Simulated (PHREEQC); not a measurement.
PHREEQC input (ion-association model, wateq4f.dat):

```
SOLUTION 1
  temp 89
  units mol/kgw
  pH 7 charge
  S(6) 0.0778
  Al 0.05
  Cl 0.26
  Ni 0.13
  Na 0.0056
END
```

Output (species under 1e-08 mol/kgw left out):

```
Initial solution 1.

-----------------------------Solution composition------------------------------

	Elements           Molality       Moles

	Al                5.000e-02   5.000e-02
	Cl                2.600e-01   2.600e-01
	Na                5.600e-03   5.600e-03
	Ni                1.300e-01   1.300e-01
	S(6)              7.780e-02   7.780e-02

----------------------------Description of solution----------------------------

                                       pH  =   3.109      Charge balance
                                       pe  =   4.000
                        Activity of water  =   0.992
                 Ionic strength (mol/kgw)  =   4.363e-01
                       Mass of water (kg)  =   1.000e+00
                 Total alkalinity (eq/kg)  =  -8.318e-11
                       Temperature (°C)  =  89.00
                  Electrical balance (eq)  =  -1.317e-10
 Percent error, 100*(Cat-|An|)/(Cat+|An|)  =  -0.00
                               Iterations  =  12
                                  Total H  = 1.110186e+02
                                  Total O  = 5.582049e+01

----------------------------Distribution of species----------------------------

                                               Log       Log       Log    mole V
   Species          Molality    Activity  Molality  Activity     Gamma  cm³/mol

   H+              1.043e-03   7.777e-04    -2.982    -3.109    -0.128      0.00
   H2O             5.551e+01   9.924e-01     1.744    -0.003     0.000     18.65
Al            5.000e-02
   AlSO4+          2.993e-02   1.925e-02    -1.524    -1.716    -0.192     (0)
   Al+3            1.343e-02   9.536e-04    -1.872    -3.021    -1.149     (0)
   Al(SO4)2-       3.897e-03   2.506e-03    -2.409    -2.601    -0.192     (0)
   AlOH+2          2.389e-03   4.800e-04    -2.622    -3.319    -0.697     (0)
   Al(OH)2+        3.411e-04   2.283e-04    -3.467    -3.641    -0.174     (0)
   AlHSO4+2        1.497e-05   3.565e-06    -4.825    -5.448    -0.623     (0)
   Al(OH)3         8.192e-07   9.058e-07    -6.087    -6.043     0.044     (0)
   Al(OH)4-        1.969e-08   1.266e-08    -7.706    -7.898    -0.192     (0)
Cl            2.600e-01
   Cl-             2.400e-01   1.482e-01    -0.620    -0.829    -0.209     (0)
   NiCl+           1.193e-02   8.331e-03    -1.923    -2.079    -0.156     (0)
   NiCl2           4.054e-03   4.483e-03    -2.392    -2.348     0.044     (0)
Na            5.600e-03
   Na+             5.475e-03   3.698e-03    -2.262    -2.432    -0.170     (0)
   NaSO4-          1.247e-04   8.346e-05    -3.904    -4.079    -0.174     (0)
Ni            1.300e-01
   Ni+2            9.399e-02   2.238e-02    -1.027    -1.650    -0.623     (0)
   NiSO4           2.002e-02   2.214e-02    -1.698    -1.655     0.044     (0)
   NiCl+           1.193e-02   8.331e-03    -1.923    -2.079    -0.156     (0)
   NiCl2           4.054e-03   4.483e-03    -2.392    -2.348     0.044     (0)
   Ni(SO4)2-2      1.023e-05   2.436e-06    -4.990    -5.613    -0.623     (0)
   NiOH+           2.293e-07   1.602e-07    -6.640    -6.795    -0.156     (0)
S(6)          7.780e-02
   AlSO4+          2.993e-02   1.925e-02    -1.524    -1.716    -0.192     (0)
   NiSO4           2.002e-02   2.214e-02    -1.698    -1.655     0.044     (0)
   SO4-2           1.788e-02   3.224e-03    -1.748    -2.492    -0.744     (0)
   Al(SO4)2-       3.897e-03   2.506e-03    -2.409    -2.601    -0.192     (0)
   HSO4-           2.016e-03   1.296e-03    -2.696    -2.887    -0.192     (0)
   NaSO4-          1.247e-04   8.346e-05    -3.904    -4.079    -0.174     (0)
   AlHSO4+2        1.497e-05   3.565e-06    -4.825    -5.448    -0.623     (0)
   Ni(SO4)2-2      1.023e-05   2.436e-06    -4.990    -5.613    -0.623     (0)

------------------------------Saturation indices-------------------------------

  Phase               SI** log IAP   log K(362 K,   1 atm)

  Al(OH)3(a)       -1.07      6.30    7.37  Al(OH)3
  Basaluminite     -6.22     16.48   22.70  Al4(OH)10SO4
  Boehmite          1.37      6.30    4.93  AlOOH
  Bunsenite        -4.79      4.56    9.35  NiO
  Diaspore          2.62      6.30    3.68  AlOOH
  Gibbsite          1.14      6.30    5.16  Al(OH)3
  H2(g)           -14.22    -17.60   -3.38  H2
  H2O(g)           -0.15     -0.00    0.15  H2O
  Halite           -4.96     -3.26    1.70  NaCl
  Jurbanite         0.82     -2.41   -3.23  AlOHSO4
  Mirabilite       -8.73     -7.39    1.35  Na2SO4:10H2O
  Morenosite       -2.19     -4.16   -1.98  NiSO4:7H2O
  Ni(OH)2         -10.18      4.56   14.74  Ni(OH)2
  Ni4(OH)6SO4     -22.46      9.54   32.00  Ni4(OH)6SO4
  O2(g)           -37.08    -40.19   -3.11  O2
  Retgersite       -2.26     -4.16   -1.90  NiSO4:6H2O
  Thenardite       -7.10     -7.36   -0.25  Na2SO4

**For a gas, SI = log10(fugacity). Fugacity = pressure * phi / 1 atm.
  For ideal gases, phi = 1.
```

Precipitation was switched off in this run. Saturation is exceeded, for instance for Boehmite (slow to form), Gibbsite (slow to form); the values hold only as long as no solid forms. At this temperature some constants are extrapolated from 25 °C, and those without enthalpy data are left unchanged. Rows of some solids may be left out of the saturation table. The pe isn't typed and stays at its default of 4, so the indices of metals, sulfur and redox gases mean little. Solids whose constants lack an enthalpy keep their 25 °C log K in the table.
